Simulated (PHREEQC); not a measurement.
Hard or scaling water: an equilibrium model

A solution holds 0.0083 mol/kgw SrCl2, 0.3 mol/kgw Na2SO4 and 0.32 mol/kgw NaCl, at 25 °C. Closed to the air; pH follows from the charge balance.

Model: ion-association model, phreeqc.dat, run in PHREEQC.

Each row changes one thing in this solution. Precipitation was switched off in this run.

```json
[
 {"case": "as made", "pH": "7.22", "ionic strength (mol/kgw)": "0.986", "Na+ (mol/kgw)": "0.799", "SI of Halite (NaCl)": "-2.49"},
 {"case": "temperature from 25 to 45 °C", "pH": "6.98", "ionic strength (mol/kgw)": "___", "Na+ (mol/kgw)": "0.795", "SI of Halite (NaCl)": "-2.52"},
 {"case": "SrCl2 replaced by MnCl2 at the same molality", "pH": "___", "ionic strength (mol/kgw)": "___", "Na+ (mol/kgw)": "0.799", "SI of Halite (NaCl)": "-2.49"},
 {"case": "Na2SO4 left out", "pH": "6.96", "ionic strength (mol/kgw)": "0.345", "Na+ (mol/kgw)": "0.320", "SI of Halite (NaCl)": "___"},
 {"case": "diluted 2-fold with water", "pH": "7.20", "ionic strength (mol/kgw)": "0.525", "Na+ (mol/kgw)": "0.415", "SI of Halite (NaCl)": "-3.06"},
 {"case": "Na2SO4 from 0.3 to 0.06 mol/kgw", "pH": "7.09", "ionic strength (mol/kgw)": "0.480", "Na+ (mol/kgw)": "0.422", "SI of Halite (NaCl)": "-2.75"}
]
```

Problem. Some entries are withheld; supply them.

Solution. 
- temperature from 25 to 45 °C, ionic strength (mol/kgw): 0.977
- SrCl2 replaced by MnCl2 at the same molality, pH: 6.99
- SrCl2 replaced by MnCl2 at the same molality, ionic strength (mol/kgw): 0.987
- Na2SO4 left out, SI of Halite (NaCl): -2.85

The ionic strength passes 0.7 mol/kgw, the rough limit of the ion-association models, in as made; temperature from 25 to 45 °C; SrCl2 replaced by MnCl2 at the same molality. Some of these states are supersaturated (in Celestite, for instance). At this temperature some constants are extrapolated from 25 °C, and those without enthalpy data are left unchanged.
